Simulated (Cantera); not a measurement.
Source: NASA polynomial tables (part measured, part estimated), evaluated in Cantera. Values are per mole of reaction as written; species without (g) are pure solids or liquids, kept so even where they would boil at 1 bar.

4 LiOH ⇌ 2 Li2O + 2 H(g) + H2O2(g), with ΔH° = 1042.0 kJ and ΔS° = 368.0 J/K at 300 K.

### Question
How far is the shortcut ΔG° ≈ ΔH°(300 K) − T·ΔS°(300 K) from the full temperature-dependent value at 1448, 1548, 1648, 1748, 1848 K?

### Answer
| T (K) | shortcut (kJ) | full (kJ) | difference (kJ) | difference in log10 K | condensed phases |
|---|---|---|---|---|---|
| 1448 | 509.1 | 627.0 | -117.9 | 4.25 | LiOH(l), Li2O(s) |
| 1548 | 472.3 | 608.2 | -135.9 | 4.59 | LiOH(l), Li2O(s) |
| 1648 | 435.5 | 589.7 | -154.2 | 4.89 | LiOH(l), Li2O(s) |
| 1748 | 398.7 | 571.5 | -172.7 | 5.16 | LiOH(l), Li2O(s) |
| 1848 | 361.9 | 553.1 | -191.1 | 5.40 | LiOH(l), Li2O(l) |
The shortcut ignores heat capacities and the phase changes listed.
